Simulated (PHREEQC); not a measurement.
Synthetic water in mg/kgw, 61 °C, pH 2.15, pe 11.6:

| constituent | mg/kgw |
|---|---|
| Na | 181 |
| K | 81.7 |
| Ca | 272 |
| Mg | 63.7 |
| Cl | 220 |
| S(6) as SO4 | 1740 |
| Ba | 0.478 |
| Li | 2 |
| Cu(2) | 4.4 |

Valence states are taken as typed.

Equilibrium calculation in PHREEQC: ion-association model, wateq4f.dat.

Each row changes one thing in this solution. No solid was allowed to form.

```csv
case,ionic strength (mol/kgw),SO4-2 (mol/kgw),HSO4- (mol/kgw),Ca+2 (mol/kgw),K+ (mol/kgw),CaSO4 (mol/kgw),SI of Gypsum (CaSO4:2H2O),SI of Barite (BaSO4)
as made,0.0431,0.00749,0.00697,0.00462,0.00201,0.00198,-0.47,+1.09
Ca from 272 to 136 mg/kgw,0.0391,0.00788,0.00749,0.00223,0.00200,0.00106,-0.74,+1.11
all concentrations times 2 at the same typed pH,0.0783,0.0150,?,0.00822,?,0.00488,-0.08,?
Cl from 220 to 660 mg/kgw,0.0499,0.00768,0.00692,0.00471,0.00201,0.00190,-0.49,?
```

Problem. Some entries are withheld; supply them.

Solution. 
- all concentrations times 2 at the same typed pH, HSO4- (mol/kgw): 0.0121
- all concentrations times 2 at the same typed pH, K+ (mol/kgw): 0.00390
- all concentrations times 2 at the same typed pH, SI of Barite (BaSO4): +1.47
- Cl from 220 to 660 mg/kgw, SI of Barite (BaSO4): +1.07

Some of these states are supersaturated (in Barite, for instance). Constants without temperature data keep their 25 °C values here.
